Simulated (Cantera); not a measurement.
# Thermodynamics of silicon carbide growth, feed SiH₂Cl₂ + CH₄ + H₂

Feed: 1 mol SiH₂Cl₂, a varied amount of CH₄, 61 mol H₂, equilibrated at 13.3 mbar.

Equilibrium computed with Cantera from the NASA thermochemical tables; the gas is ideal and each condensed phase is pure. Candidate condensed phases: C, C₆H₆, C₇H₈, C₈H₁₈, Si, SiC; 109 gas species. Mutual solubility and eutectic melting of coexisting phases are not modelled. The tables' values for SiCl₃ are old estimates. The numbers say what is thermodynamically allowed, not how fast it happens.

Stable condensed phases:

```
T in K \ n(CH₄) in mol
         0.055 0.081  0.12  0.18  0.27   0.4  0.59  0.88   1.3     2
   2175      A     A     A     A     A     A     A     A     B     B
   2100      C     C     A     A     A     A     A     A     B     B
   2025      C     C     C     C     C     C     A     A     B     B
   1950      C     C     C     C     C     C     C     A     B     B
   1875      C     C     C     C     C     C     C     A     B     B
   1800      C     C     C     C     C     C     C     A     B     B
   1725      C     C     C     C     C     C     C     A     B     B
   1650      C     C     C     C     C     C     C     A     B     B
   1575      C     C     C     C     C     C     C     A     B     B
   1500      C     C     C     C     C     C     C     A     B     B
```

A: SiC; B: C + SiC; C: Si + SiC.
